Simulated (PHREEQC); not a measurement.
Make-up at 25 °C: 0.0014 mol/kgw MgCl2, 0.23 mol/kgw Cs2CO3 and 0.0025 mol/kgw K3PO4. Closed to the air; pH follows from the charge balance.

All values are PHREEQC results (ion-association model with the Debye-Hückel limiting law, wateq4f.dat), not measurements.

Task: Give the saturation index SI = log(IAP/K) of Magnesite (MgCO3), Brucite (Mg(OH)2), before anything precipitates. Which could form?

Result: Magnesite +1.04; Brucite +0.55. Supersaturated: Magnesite, Brucite. (pH 11.01.)

Ionic strength above about 0.7 mol/kgw puts this run outside the model's range. H3PO4, which wateq4f.dat lacks, is added to it with the constant of phreeqc.dat.

A positive SI says that a solid can form, not how fast.
